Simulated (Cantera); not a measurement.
Predominance diagram of Mg at 600 K against the partial pressures of O2 and Cl2 (log10, bar). Cantera with NASA thermochemical tables; ideal gases at 1 bar, condensed phases pure. Candidates: Mg(s), MgCl2(s), MgO(s). Only these pure phases compete in this equilibrium. Not in the tables: oxide halides.

```
log p(Cl2) \ log p(O2)
        columns: -31, -28.8, -26.6, -24.4, -22.1, -19.9, -17.7, -15.5, -13.3, -11.1, -8.9, -6.6, -4.4, -2.2, 0
      0  A A A A A A A A A A A A A A A
   -5.6  A A A A A A A A A A B B B B B
  -11.3  A A A A A B B B B B B B B B B
  -16.9  B B B B B B B B B B B B B B B
  -22.5  B B B B B B B B B B B B B B B
  -28.2  B B B B B B B B B B B B B B B
  -33.8  B B B B B B B B B B B B B B B
  -39.5  B B B B B B B B B B B B B B B
  -45.1  B B B B B B B B B B B B B B B
  -50.7  B B B B B B B B B B B B B B B
  -56.4  B B B B B B B B B B B B B B B
    -62  B B B B B B B B B B B B B B B
```

A: MgCl2(s); B: MgO(s).
